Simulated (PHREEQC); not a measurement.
Dissolve 0.0024 mol/kgw HF, 1e-05 mol/kgw CsF, 0.00052 mol/kgw (NH4)2SiF6 and 0.0102 mol/kgw HCl at 25 °C. Closed to the air; pH follows from the charge balance.

All values are PHREEQC results (ion-association model, wateq4f.dat), not measurements.

Q: Give the saturation index SI = log(IAP/K) of Chalcedony (SiO2), Quartz (SiO2), SiO2(a) (SiO2), before anything precipitates. Which could form?

A: Chalcedony -0.23; Quartz +0.20; SiO2(a) -1.07. Supersaturated: Quartz. (pH 2.04.)

SiF6-2 is the database's only silicon fluoride.
